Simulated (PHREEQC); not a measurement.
## Metal-bearing waste water

Solution (66 °C): 0.076 mol Pb(NO3)2, 0.0005 mol CuCl2, 0.26 mol HCl and 0.0052 mol Na2SO4 per kg of water. Closed to the air; pH follows from the charge balance.

All values are PHREEQC results (ion-association model, wateq4f.dat), not measurements.

Task: Give the saturation index SI = log(IAP/K) of Anglesite (PbSO4), Chalcanthite (CuSO4:5H2O), Cotunnite (PbCl2), Halite (NaCl), before anything precipitates. Which could form?

Result: Anglesite +0.88; Chalcanthite -5.89; Cotunnite -0.03; Halite -4.70. Supersaturated: Anglesite. (pH 0.71.)

Constants without temperature data keep their 25 °C values here.

A positive SI says that a solid can form, not how fast.
